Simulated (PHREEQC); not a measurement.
0.035 mol of Pyrite (FeS2) reacts with 1 kg of water holding 0.21 mmol/kgw KCl and 1.6 mmol/kgw MgCl2 at 25 °C by the database's rate law, with log area 0.7 (m² per mol), exponents 0.67, 0.5 (O2) and -0.11 (H+). Oxygen is held at 0.21 atm. CO2 from the air is kept out. Precipitation was switched off in this run.

Base run: PHREEQC, ion-association model, phreeqc.dat. Each further column changes one thing. The table gives pH.

```csv
time (s),base,surface area ten times larger
18750,5.38,4.49
37500,5.11,4.23
56250,4.95,4.08
75000,4.84,3.98
112500,4.69,3.84
131200,4.63,3.78
150000,4.58,3.74
168800,4.53,3.70
187500,4.49,3.66
206200,4.46,3.63
243800,4.39,3.57
262500,4.37,3.55
281200,4.34,3.52
300000,4.32,3.50
```

In at least one series the solution becomes supersaturated in solids that the run did not let form, among them Fe(OH)3(a).
